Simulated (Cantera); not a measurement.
An isothermal, constant-pressure homogeneous reactor starts with 23.8 % CH₄, 73.7 % CO₂, 1.90 % H₂, 0.689 % N₂, at 1375 K and 100000 Pa.

Cantera simulation using GRI-Mech 3.0 (53 species, 325 reactions); the numbers are that mechanism's predictions, not measurements.

**Question.** Predict: x(CH₄) at 7.00 s; x(CO₂) at 7.00 s; x(H₂) at 7.00 s.

**Answer.** 
```json
{
 "x(CH₄) at 7.00 s": "0.131 (gas-phase equilibrium 4.38e-7)",
 "x(CO₂) at 7.00 s": "0.566 (gas-phase equilibrium 0.187)",
 "x(H₂) at 7.00 s": "0.0400 (gas-phase equilibrium 0.184)"
}
```
